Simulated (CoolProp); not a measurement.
Computed with CoolProp (reference Helmholtz-energy equation of state, Akasaka 2012).

Q: For CF3OCH3 (HFE-143m), give the phase and the cv (kJ/(kg K)) at 70.95 °C and 0.594 bar; 70.95 °C and 6.54 bar; 70.95 °C and 17.1 bar.

A: 
- 70.95 °C and 0.594 bar: gas; cv 0.916
- 70.95 °C and 6.54 bar: gas; cv 0.948
- 70.95 °C and 17.1 bar: gas; cv 1.05
